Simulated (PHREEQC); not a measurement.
PHREEQC input (ion-association model, wateq4f.dat):

```
SOLUTION 1
  temp 25
  units mg/kgw
  pH 2.08
  pe 8.4
  Na 102
  K 3.47
  Ca 257
  Mg 1.12
  Cl 107
  S(6) 1530 as SO4
  Ni 4.12
  Ba 0.386
  Cu(2) 1.52
END
```

Output (species under 1e-08 mol/kgw left out):

```
Initial solution 1.

-----------------------------Solution composition------------------------------

	Elements           Molality       Moles

	Ba                2.811e-06   2.811e-06
	Ca                6.412e-03   6.412e-03
	Cl                3.018e-03   3.018e-03
	Cu(2)             2.392e-05   2.392e-05
	K                 8.874e-05   8.874e-05
	Mg                4.607e-05   4.607e-05
	Na                4.437e-03   4.437e-03
	Ni                7.018e-05   7.018e-05
	S(6)              1.593e-02   1.593e-02

----------------------------Description of solution----------------------------

                                       pH  =   2.080
                                       pe  =   8.400
                        Activity of water  =   0.999
                 Ionic strength (mol/kgw)  =   3.815e-02
                       Mass of water (kg)  =   1.000e+00
                 Total alkalinity (eq/kg)  =  -1.418e-02
                       Temperature (°C)  =  25.00
                  Electrical balance (eq)  =  -3.060e-03
 Percent error, 100*(Cat-|An|)/(Cat+|An|)  =  -6.24
                               Iterations  =   5
                                  Total H  = 1.110266e+02
                                  Total O  = 5.556992e+01

----------------------------Distribution of species----------------------------

                                               Log       Log       Log    mole V
   Species          Molality    Activity  Molality  Activity     Gamma  cm³/mol

   H+              9.619e-03   8.318e-03    -2.017    -2.080    -0.063      0.00
   H2O             5.551e+01   9.994e-01     1.744    -0.000     0.000     18.07
Ba            2.811e-06
   BaSO4           1.497e-06   1.510e-06    -5.825    -5.821     0.004     (0)
   Ba+2            1.313e-06   6.558e-07    -5.882    -6.183    -0.302     (0)
Ca            6.412e-03
   Ca+2            4.311e-03   2.184e-03    -2.365    -2.661    -0.295     (0)
   CaSO4           1.985e-03   2.002e-03    -2.702    -2.699     0.004     (0)
   CaHSO4+         1.166e-04   9.756e-05    -3.933    -4.011    -0.078     (0)
Cl            3.018e-03
   Cl-             3.018e-03   2.506e-03    -2.520    -2.601    -0.081     (0)
   NiCl+           1.797e-07   1.503e-07    -6.745    -6.823    -0.078     (0)
   CuCl+           6.728e-08   5.606e-08    -7.172    -7.251    -0.079     (0)
Cu(2)         2.392e-05
   Cu+2            1.612e-05   8.312e-06    -4.793    -5.080    -0.288     (0)
   CuSO4           7.730e-06   7.799e-06    -5.112    -5.108     0.004     (0)
   CuCl+           6.728e-08   5.606e-08    -7.172    -7.251    -0.079     (0)
K             8.874e-05
   K+              8.601e-05   7.141e-05    -4.065    -4.146    -0.081     (0)
   KSO4-           2.734e-06   2.306e-06    -5.563    -5.637    -0.074     (0)
Mg            4.607e-05
   Mg+2            2.969e-05   1.534e-05    -4.527    -4.814    -0.287     (0)
   MgSO4           1.638e-05   1.652e-05    -4.786    -4.782     0.004     (0)
Na            4.437e-03
   Na+             4.337e-03   3.638e-03    -2.363    -2.439    -0.076     (0)
   NaSO4-          9.934e-05   8.378e-05    -4.003    -4.077    -0.074     (0)
Ni            7.018e-05
   Ni+2            4.877e-05   2.389e-05    -4.312    -4.622    -0.310     (0)
   NiSO4           2.121e-05   2.140e-05    -4.673    -4.670     0.004     (0)
   NiCl+           1.797e-07   1.503e-07    -6.745    -6.823    -0.078     (0)
   Ni(SO4)2-2      1.078e-08   5.282e-09    -7.967    -8.277    -0.310     (0)
S(6)          1.593e-02
   SO4-2           9.237e-03   4.595e-03    -2.034    -2.338    -0.303     (0)
   HSO4-           4.440e-03   3.716e-03    -2.353    -2.430    -0.077     (0)
   CaSO4           1.985e-03   2.002e-03    -2.702    -2.699     0.004     (0)
   CaHSO4+         1.166e-04   9.756e-05    -3.933    -4.011    -0.078     (0)
   NaSO4-          9.934e-05   8.378e-05    -4.003    -4.077    -0.074     (0)
   NiSO4           2.121e-05   2.140e-05    -4.673    -4.670     0.004     (0)
   MgSO4           1.638e-05   1.652e-05    -4.786    -4.782     0.004     (0)
   CuSO4           7.730e-06   7.799e-06    -5.112    -5.108     0.004     (0)
   KSO4-           2.734e-06   2.306e-06    -5.563    -5.637    -0.074     (0)
   BaSO4           1.497e-06   1.510e-06    -5.825    -5.821     0.004     (0)
   Ni(SO4)2-2      1.078e-08   5.282e-09    -7.967    -8.277    -0.310     (0)

------------------------------Saturation indices-------------------------------

  Phase               SI** log IAP   log K(298 K,   1 atm)

  Antlerite       -17.55     -9.26    8.29  Cu3(OH)4SO4
  Atacamite       -13.86     -6.52    7.34  Cu2(OH)3Cl
  Barite            1.45     -8.52   -9.97  BaSO4
  Brochantite     -25.52    -10.18   15.34  Cu4(OH)6SO4
  Brucite         -17.49     -0.65   16.84  Mg(OH)2
  Bunsenite       -12.91     -0.46   12.45  NiO
  Chalcanthite     -4.78     -7.42   -2.64  CuSO4:5H2O
  Cu(OH)2          -9.56     -0.92    8.64  Cu(OH)2
  CuOCuSO4        -19.87     -8.34   11.53  CuO:CuSO4
  CuSO4           -10.43     -7.42    3.01  CuSO4
  Epsomite         -5.01     -7.15   -2.14  MgSO4:7H2O
  Gypsum           -0.42     -5.00   -4.58  CaSO4:2H2O
  H2(g)           -20.96    -24.11   -3.15  H2
  H2O(g)           -1.51     -0.00    1.51  H2O
  Halite           -6.62     -5.04    1.58  NaCl
  Langite         -26.97    -10.18   16.79  Cu4(OH)6SO4:H2O
  Melanothallite  -14.01    -10.28    3.73  CuCl2
  Mirabilite       -6.10     -7.22   -1.11  Na2SO4:10H2O
  Morenosite       -4.60     -6.96   -2.36  NiSO4:7H2O
  Ni(OH)2         -11.26     -0.46   10.80  Ni(OH)2
  Ni4(OH)6SO4     -40.35     -8.35   32.00  Ni4(OH)6SO4
  O2(g)           -41.27    -44.16   -2.89  O2
  Portlandite     -21.30      1.50   22.80  Ca(OH)2
  Retgersite       -4.92     -6.96   -2.04  NiSO4:6H2O
  Tenorite         -8.54     -0.92    7.62  CuO
  Thenardite       -7.04     -7.22   -0.18  Na2SO4

**For a gas, SI = log10(fugacity). Fugacity = pressure * phi / 1 atm.
  For ideal gases, phi = 1.
```

No solid was allowed to form. Saturation is exceeded, for instance for Barite; the values hold only as long as no solid forms. Rows of some solids may be left out of the saturation table.
